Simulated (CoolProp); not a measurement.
A single-stage vapour-compression cycle with the fluid: evaporating at 207.15 K (dew point), condensing at 253.15 K (bubble point), superheat 0 K, subcooling 2 K, compressor efficiency 0.6, no pressure losses. The same conditions are run with several fluids, on thermodynamics alone (safety and materials aside).

Computed with CoolProp (reference Helmholtz-energy equation of state of each fluid (C3F8 (R218): Lemmon 2006; R143a: Lemmon and Jacobsen 2000; ethane: Bücker 2006; R134a: Tillner-Roth 1994; ethylene: Smukala 2000; CHF3 (R23): Penoncello 2003)).

**Question.** Rank C3F8 (R218), R143a, ethane, R134a, ethylene, CHF3 (R23) by cooling COP, highest first.

**Answer.** R134a (2.30), R143a (2.26), ethane (2.13), CHF3 (R23) (2.11), C3F8 (R218) (2.06), ethylene (1.96)

```tsv
fluid	pressure ratio	discharge temperature (K)	refrigerating effect (kJ/kg)	volumetric capacity (kJ/m³)
C3F8 (R218)	9.46	262.7	72.8	175
R143a	8.32	305.6	180	342
ethane	4.79	313.7	336	1880
R134a	12.5	315.1	186	118
ethylene	4.19	322.7	293	3260
CHF3 (R23)	5.92	327.3	166	1710
```
